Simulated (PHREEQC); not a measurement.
Part of a PHREEQC output (ion-association model, phreeqc.dat) (species under 1e-09 mol/kgw left out):

```
Initial solution 1.

-----------------------------Solution composition------------------------------

	Elements           Molality       Moles

	Cl                1.030e-03   1.030e-03
	Fe(2)             1.200e-04   1.200e-04
	Na                1.600e-03   1.600e-03
	S(-2)             1.600e-03   1.600e-03

----------------------------Description of solution----------------------------

                                       pH  =   6.776      Charge balance
                                       pe  =   4.000
    Specific Conductance (µS/cm,  25°C)  = 189
                        Density (g/cm³)  =   0.99712
                               Volume (L)  =   1.00302
                        Activity of water  =   1.000
                 Ionic strength (mol/kgw)  =   1.602e-03
                       Mass of water (kg)  =   1.000e+00
                 Total alkalinity (eq/kg)  =   8.100e-04
                       Temperature (°C)  =  25.00
                  Electrical balance (eq)  =  -5.710e-16
 Percent error, 100*(Cat-|An|)/(Cat+|An|)  =  -0.00
                               Iterations  =   9
                                  Total H  = 1.110148e+02
                                  Total O  = 5.550622e+01

----------------------------Distribution of species----------------------------

                                               Log       Log       Log    mole V
   Species          Molality    Activity  Molality  Activity     Gamma  cm³/mol

   H+              1.747e-07   1.675e-07    -6.758    -6.776    -0.018      0.00
   OH-             6.319e-08   6.041e-08    -7.199    -7.219    -0.020     -4.10
   H2O             5.551e+01   9.999e-01     1.744    -0.000     0.000     18.07
Cl            1.030e-03
   Cl-             1.030e-03   9.849e-04    -2.987    -3.007    -0.019     18.08
Fe(2)         1.200e-04
   Fe(HS)2         1.126e-04   1.126e-04    -3.949    -3.948     0.000     (0)
   Fe(HS)3-        6.917e-06   6.615e-06    -5.160    -5.179    -0.019     (0)
   Fe+2            5.168e-07   4.342e-07    -6.287    -6.362    -0.076    -22.11
Na            1.600e-03
   Na+             1.600e-03   1.531e-03    -2.796    -2.815    -0.019     -1.47
S(-2)         1.600e-03
   H2S             7.899e-04   7.902e-04    -3.102    -3.102     0.000     37.16
   HS-             5.642e-04   5.394e-04    -3.249    -3.268    -0.020     20.61
   Fe(HS)2         1.126e-04   1.126e-04    -3.949    -3.948     0.000     (0)
   Fe(HS)3-        6.917e-06   6.615e-06    -5.160    -5.179    -0.019     (0)

------------------------------Saturation indices-------------------------------

  Phase               SI** log IAP   log K(298 K,   1 atm)

  FeS(ppt)          1.06     -2.85   -3.92  FeS
  H2(g)           -21.60    -24.70   -3.10  H2
  H2O(g)           -1.50     -0.00    1.50  H2O
  H2S(g)           -2.05    -10.04   -7.99  H2S
  Halite           -7.39     -5.82    1.57  NaCl
  Mackinawite       1.79     -2.85   -4.65  FeS
  O2(g)           -40.08    -42.98   -2.89  O2
  Pyrite           27.13      8.65  -18.48  FeS2
  Sulfur           13.57     18.45    4.88  S

**For a gas, SI = log10(fugacity). Fugacity = pressure * phi / 1 atm.
  For ideal gases, phi = 1.
```

### Question
What share of the S does its main species hold, and what mean charge does dissolved S carry?

### Answer
H2S holds 49 % of the S; over all its species the charge per S is -0.36.

No solid was allowed to form. Examples of supersaturated solids here: Mackinawite, FeS(ppt). Others may be too. Species that the database lacks are ignored. Rows of some solids may be left out of the saturation table. The pe isn't typed and stays at its default of 4, so the indices of metals, sulfur and redox gases mean little.
